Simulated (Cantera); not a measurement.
## Adiabatic ignition

An adiabatic, constant-pressure homogeneous reactor starts with C2H4 : O2 : N2 = 1 : 3.23 : 22.6 (molar parts), at 1050 K and 1700000 Pa.

Detailed kinetics in Cantera: GRI-Mech 3.0 (53 species, 325 reactions). GRI-Mech 3.0 was tuned for natural gas; its chemistry of ethylene as a main component is partial and can be far from experiment. The pressure lies above the range GRI-Mech 3.0 was tuned for (to about 10 atm).

| t (s) | T (K) | x C2H4 | x O2 | x CH2 | x CO2 | x CH3 |
|---|---|---|---|---|---|---|
| 1.00e-5 | 1050 | 0.0373 | 0.120 | <1e-12 | <1e-12 | <1e-12 |
| 4.30e-5 | 1050 | 0.0373 | 0.120 | <1e-12 | <1e-12 | <1e-12 |
| 0.000185 | 1050 | 0.0373 | 0.120 | <1e-12 | <1e-12 | <1e-12 |
| 0.000794 | 1050 | 0.0373 | 0.120 | <1e-12 | <1e-12 | <1e-12 |
| 0.00341 | 1050 | 0.0373 | 0.120 | <1e-12 | <1e-12 | <1e-12 |
| 0.0147 | 1050 | 0.0373 | 0.120 | <1e-12 | <1e-12 | 1.03e-12 |
| 0.0630 | 2316 | <1e-12 | 0.00832 | <1e-12 | 0.0719 | <1e-12 |
| 0.271 | 2314 | <1e-12 | 0.00799 | <1e-12 | 0.0719 | <1e-12 |
| 1.16 | 2314 | <1e-12 | 0.00799 | <1e-12 | 0.0719 | <1e-12 |
| 5.00 | 2314 | <1e-12 | 0.00799 | <1e-12 | 0.0719 | <1e-12 |
x: mole fraction; the columns are a selection and need not sum to one.

```
Item                                                                 Value
---------------------------------  ---------------------------------------
time of steepest temperature rise                                  39.9 ms
temperature at 5.00 s                                               2314 K
equilibrium temperature                                             2314 K
x(C2H4) at 5.00 s                    <1e-12 (gas-phase equilibrium <1e-12)
x(O2) at 5.00 s                    0.00799 (gas-phase equilibrium 0.00799)
x(CH2) at 5.00 s                     <1e-12 (gas-phase equilibrium <1e-12)
```
